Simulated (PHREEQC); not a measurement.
PHREEQC input (ion-association model, phreeqc.dat):

```
SOLUTION 1
  temp 25
  units mol/kgw
  pH 7 charge
  N(5) 0.0038
  Pb 0.0019
  Cl 2.6e-06
  Na 0.0040026
  S(6) 0.002
END
```

Output (species under 1e-10 mol/kgw left out):

```
Initial solution 1.

-----------------------------Solution composition------------------------------

	Elements           Molality       Moles

	Cl                2.600e-06   2.600e-06
	N(5)              3.800e-03   3.800e-03
	Na                4.003e-03   4.003e-03
	Pb                1.900e-03   1.900e-03
	S(6)              2.000e-03   2.000e-03

----------------------------Description of solution----------------------------

                                       pH  =   5.387      Charge balance
                                       pe  =   4.000
    Specific Conductance (µS/cm,  25°C)  = 809
                        Density (g/cm³)  =   0.99785
                               Volume (L)  =   1.00307
                        Activity of water  =   1.000
                 Ionic strength (mol/kgw)  =   9.549e-03
                       Mass of water (kg)  =   1.000e+00
                 Total alkalinity (eq/kg)  =   2.484e-14
                       Temperature (°C)  =  25.00
                  Electrical balance (eq)  =   6.806e-13
 Percent error, 100*(Cat-|An|)/(Cat+|An|)  =   0.00
                               Iterations  =   6
                                  Total H  = 1.110124e+02
                                  Total O  = 5.552562e+01

----------------------------Distribution of species----------------------------

                                               Log       Log       Log    mole V
   Species          Molality    Activity  Molality  Activity     Gamma  cm³/mol

   H+              4.487e-06   4.104e-06    -5.348    -5.387    -0.039      0.00
   OH-             2.733e-09   2.466e-09    -8.563    -8.608    -0.045     -4.04
   H2O             5.551e+01   9.998e-01     1.744    -0.000     0.000     18.07
Cl            2.600e-06
   Cl-             2.511e-06   2.266e-06    -5.600    -5.645    -0.044     18.14
   PbCl+           8.944e-08   8.083e-08    -7.048    -7.092    -0.044      8.00
N(5)          3.800e-03
   NO3-            3.750e-03   3.378e-03    -2.426    -2.471    -0.045     29.55
   PbNO3+          4.953e-05   4.476e-05    -4.305    -4.349    -0.044     (0)
Na            4.003e-03
   Na+             3.983e-03   3.605e-03    -2.400    -2.443    -0.043     -1.38
   NaSO4-          1.975e-05   1.791e-05    -4.704    -4.747    -0.042     14.31
Pb            1.900e-03
   Pb+2            1.343e-03   8.960e-04    -2.872    -3.048    -0.176    -15.34
   PbSO4           4.984e-04   4.995e-04    -3.302    -3.301     0.001     (0)
   PbNO3+          4.953e-05   4.476e-05    -4.305    -4.349    -0.044     (0)
   PbOH+           4.709e-06   4.256e-06    -5.327    -5.371    -0.044     (0)
   Pb(SO4)2-2      3.895e-06   2.599e-06    -5.409    -5.585    -0.176     (0)
   Pb2OH+3         2.122e-07   8.536e-08    -6.673    -7.069    -0.395     (0)
   PbCl+           8.944e-08   8.083e-08    -7.048    -7.092    -0.044      8.00
   Pb(OH)2         4.024e-10   4.033e-10    -9.395    -9.394     0.001     (0)
S(6)          2.000e-03
   SO4-2           1.474e-03   9.913e-04    -2.832    -3.004    -0.172     14.76
   PbSO4           4.984e-04   4.995e-04    -3.302    -3.301     0.001     (0)
   NaSO4-          1.975e-05   1.791e-05    -4.704    -4.747    -0.042     14.31
   Pb(SO4)2-2      3.895e-06   2.599e-06    -5.409    -5.585    -0.176     (0)
   HSO4-           4.377e-07   3.956e-07    -6.359    -6.403    -0.044     40.34

------------------------------Saturation indices-------------------------------

  Phase               SI** log IAP   log K(298 K,   1 atm)

  Anglesite         1.74     -6.05   -7.79  PbSO4
  H2(g)           -18.82    -21.92   -3.10  H2
  H2O(g)           -1.50     -0.00    1.50  H2O
  Halite           -9.66     -8.09    1.57  NaCl
  O2(g)           -45.64    -48.53   -2.89  O2
  Pb(OH)2          -0.42      7.73    8.15  Pb(OH)2

**For a gas, SI = log10(fugacity). Fugacity = pressure * phi / 1 atm.
  For ideal gases, phi = 1.
```

No solid was allowed to form. Examples of supersaturated solids here: Anglesite. Others may be too. Complexes and solids missing from the database can't appear. Rows of some solids may be left out of the saturation table. The pe isn't typed and stays at its default of 4, so the indices of metals, sulfur and redox gases mean little.
